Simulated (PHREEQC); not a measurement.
PHREEQC input (ion-association model, wateq4f.dat):

```
SOLUTION 1
  temp 70
  units mol/kgw
  pH 7 charge
  Cl 0.903
  Cd 0.38
  K 0.14
  Ni 0.0015
END
```

Output (species under 1e-08 mol/kgw left out):

```
Initial solution 1.

-----------------------------Solution composition------------------------------

	Elements           Molality       Moles

	Cd                3.800e-01   3.800e-01
	Cl                9.030e-01   9.030e-01
	K                 1.400e-01   1.400e-01
	Ni                1.500e-03   1.500e-03

----------------------------Description of solution----------------------------

                                       pH  =   5.003      Charge balance
                                       pe  =   4.000
                        Activity of water  =   0.986
                 Ionic strength (mol/kgw)  =   4.008e-01
                       Mass of water (kg)  =   1.000e+00
                 Total alkalinity (eq/kg)  =   1.711e-14
                       Temperature (°C)  =  70.00
                  Electrical balance (eq)  =   1.223e-12
 Percent error, 100*(Cat-|An|)/(Cat+|An|)  =   0.00
                               Iterations  =   7
                                  Total H  = 1.110125e+02
                                  Total O  = 5.550623e+01

----------------------------Distribution of species----------------------------

                                               Log       Log       Log    mole V
   Species          Molality    Activity  Molality  Activity     Gamma  cm³/mol

   H+              1.314e-05   9.940e-06    -4.881    -5.003    -0.121      0.00
   OH-             2.436e-08   1.528e-08    -7.613    -7.816    -0.202     (0)
   H2O             5.551e+01   9.855e-01     1.744    -0.006     0.000     18.43
Cd            3.800e-01
   CdCl+           1.881e-01   1.334e-01    -0.726    -0.875    -0.149     (0)
   CdCl2           1.233e-01   1.352e-01    -0.909    -0.869     0.040     (0)
   CdCl3-          4.564e-02   3.236e-02    -1.341    -1.490    -0.149     (0)
   Cd+2            2.301e-02   5.820e-03    -1.638    -2.235    -0.597     (0)
   CdOHCl          1.146e-05   1.257e-05    -4.941    -4.901     0.040     (0)
   CdOH+           1.229e-06   8.718e-07    -5.910    -6.060    -0.149     (0)
   Cd2OH+3         3.366e-07   1.527e-08    -6.473    -7.816    -1.343     (0)
Cl            9.030e-01
   Cl-             3.310e-01   2.106e-01    -0.480    -0.677    -0.196     (0)
   CdCl+           1.881e-01   1.334e-01    -0.726    -0.875    -0.149     (0)
   CdCl2           1.233e-01   1.352e-01    -0.909    -0.869     0.040     (0)
   CdCl3-          4.564e-02   3.236e-02    -1.341    -1.490    -0.149     (0)
   NiCl+           2.207e-04   1.565e-04    -3.656    -3.805    -0.149     (0)
   NiCl2           1.091e-04   1.197e-04    -3.962    -3.922     0.040     (0)
   CdOHCl          1.146e-05   1.257e-05    -4.941    -4.901     0.040     (0)
K             1.400e-01
   K+              1.400e-01   8.906e-02    -0.854    -1.050    -0.196     (0)
Ni            1.500e-03
   Ni+2            1.170e-03   2.959e-04    -2.932    -3.529    -0.597     (0)
   NiCl+           2.207e-04   1.565e-04    -3.656    -3.805    -0.149     (0)
   NiCl2           1.091e-04   1.197e-04    -3.962    -3.922     0.040     (0)
   NiOH+           8.924e-08   6.329e-08    -7.049    -7.199    -0.149     (0)

------------------------------Saturation indices-------------------------------

  Phase               SI** log IAP   log K(343 K,   1 atm)

  Bunsenite        -3.68      6.47   10.15  NiO
  Cd(gamma)       -22.08    -10.24   11.85  Cd
  Cd(OH)2          -5.89      7.76   13.65  Cd(OH)2
  Cd(OH)2(a)       -3.98      7.76   11.73  Cd(OH)2
  CdCl2            -2.48     -3.59   -1.11  CdCl2
  CdCl2:2.5H2O     -1.83     -3.60   -1.78  CdCl2:2.5H2O
  CdCl2:H2O        -1.71     -3.59   -1.88  CdCl2:H2O
  CdMetal         -21.99    -10.24   11.76  Cd
  CdOHCl           -0.72      2.08    2.81  CdOHCl
  H2(g)           -18.01    -21.32   -3.32  H2
  H2O(g)           -0.50     -0.01    0.50  H2O
  Monteponite      -3.63      7.76   11.39  CdO
  Ni(OH)2          -7.26      6.46   13.73  Ni(OH)2
  O2(g)           -34.04    -37.13   -3.09  O2

**For a gas, SI = log10(fugacity). Fugacity = pressure * phi / 1 atm.
  For ideal gases, phi = 1.
```

This is a speciation only: nothing precipitates in the calculation. At this temperature some constants are extrapolated from 25 °C, and those without enthalpy data are left unchanged. Rows of some solids may be left out of the saturation table. The pe isn't typed and stays at its default of 4, so the indices of metals, sulfur and redox gases mean little. Solids whose constants lack an enthalpy keep their 25 °C log K in the table.
